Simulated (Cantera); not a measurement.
A closed system holds: 1 mol CuO, 0.76 mol C, 3.9 mol N₂, 3.4 mol CH₄, at 10.0 mbar.

These are equilibrium values from Cantera (NASA tables, ideal gas, pure condensed phases), not measurements of a reactor. Candidate condensed phases: C, C₆H₆, C₇H₈, C₈H₁₈, Cu, CuO, Cu(OH)₂, Cu₂O, H₂O; 139 gas species. Rates play no part.

Question: Which condensed phases are stable at each of these points (T (K)): 1348, 1448, 1548, 1648, 1748, 1848, 1948, 2048, 2148, 2248, 2348, 2448?

Answer: 
```csv
T (K),condensed phases,Cu condensed (%)
1348,C(graphite) + Cu(s),99.9
1448,C(graphite) + Cu(l),99.6
1548,C(graphite) + Cu(l),97.9
1648,C(graphite) + Cu(l),90.7
1748,C(graphite) + Cu(l),64.7
1848,C(graphite),0.0
1948,C(graphite),0.0
2048,C(graphite),0.0
2148,C(graphite),0.0
2248,C(graphite),0.0
2348,C(graphite),0.0
2448,C(graphite),0.0
```

At 1348 K the condensed part is C(graphite) + Cu(s). From 1448 K to 1748 K the condensed part is C(graphite) + Cu(l). From 1848 K to 2448 K the condensed part is C(graphite).
